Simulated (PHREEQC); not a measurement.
A solution holds 0.08 mol/kgw Al2(SO4)3, 0.019 mol/kgw CaCl2 and 0.0007 mol/kgw HCl, at 35 °C. Closed to the air; pH follows from the charge balance.

All values are PHREEQC results (ion-association model, phreeqc.dat), not measurements.

Question: Give the saturation index SI = log(IAP/K) of Gypsum (CaSO4:2H2O), Al(OH)3(a) (Al(OH)3), Gibbsite (Al(OH)3), before anything precipitates. Which could form?

Answer: Gypsum +0.19; Al(OH)3(a) -2.46; Gibbsite +0.14. Supersaturated: Gypsum, Gibbsite. (pH 3.50.)
